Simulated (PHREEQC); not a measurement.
Predominance of Fe at 25 °C: total Fe 6e-05 mol/kgw, in an inert sodium salt; pH is set by adding NaOH or an inert acid, and the ionic strength runs from 0.010 to 0.15 mol/kgw over the map. No CO2 enters from the air. The second axis is pe, inside the stability field of water, with full redox equilibrium. Solids allowed: Hematite, Magnetite. Others were left out.  Each point names the form that holds most of the Fe.

Computed with PHREEQC (ion-association model, wateq4f.dat).

Problem. Which form predominates at each of these points? (1) pH 1, pe 7 (Eh 0.41 V); (2) pH 6, pe 4 (Eh 0.24 V); (3) pH 12, pe -10 (Eh -0.59 V); (4) pH 7, pe 4 (Eh 0.24 V); (5) pH 9, pe -7 (Eh -0.41 V).

Solution. (1) Fe+2; (2) Hematite (solid); (3) Magnetite (solid); (4) Hematite (solid); (5) Magnetite (solid).

Phases and species missing from the database can't appear, and slow reactions may keep a real system off this map.  Solid Fe(OH)2 and iron metal are not in the database.
